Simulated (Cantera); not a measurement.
# Dilute partial oxidation

A perfectly stirred reactor is fed with C2H6 : O2 : N2 = 0.0097 : 0.057 : 1 (molar parts), equivalence ratio 0.60, at 0.600 bar; it is held at 1173 K, and followed from long to short residence time.

Detailed kinetics in Cantera: GRI-Mech 3.0 (53 species, 325 reactions). The temperature is held fixed by assumption; the heat of reaction is taken as removed at once.

| τ (s) | x C2H6 | x O2 | x CH2CO | x C2H4 | x H2O | x CO |
|---|---|---|---|---|---|---|
| 0.99 | 3.54e-6 | 0.0217 | 3.13e-6 | 7.21e-6 | 0.0271 | 0.000249 |
| 0.41 | 6.19e-6 | 0.0218 | 4.62e-6 | 1.01e-5 | 0.0270 | 0.000453 |
| 0.17 | 1.09e-5 | 0.0220 | 6.48e-6 | 1.35e-5 | 0.0270 | 0.000825 |
| 0.073 | 1.91e-5 | 0.0224 | 8.74e-6 | 1.78e-5 | 0.0268 | 0.00147 |
| 0.031 | 3.59e-5 | 0.0232 | 1.24e-5 | 2.56e-5 | 0.0265 | 0.00268 |
| 0.013 | 9.17e-5 | 0.0253 | 2.53e-5 | 6.26e-5 | 0.0257 | 0.00547 |
| 0.0054 | 0.000827 | 0.0359 | 0.000236 | 0.00116 | 0.0178 | 0.00994 |
| 0.0023 | 0.00336 | 0.0472 | 0.000354 | 0.00318 | 0.00691 | 0.00327 |
| 0.00096 | 0.00906 | 0.0534 | 1.57e-8 | 3.21e-5 | 1.44e-5 | 8.03e-8 |
| 0.00040 | 0.00909 | 0.0534 | 2.05e-10 | 3.50e-6 | 1.20e-6 | 1.87e-9 |
| 0.00017 | 0.00909 | 0.0534 | 3.94e-12 | 4.61e-7 | 1.29e-7 | 7.89e-11 |
x: mole fraction; the columns are a selection and need not sum to one.
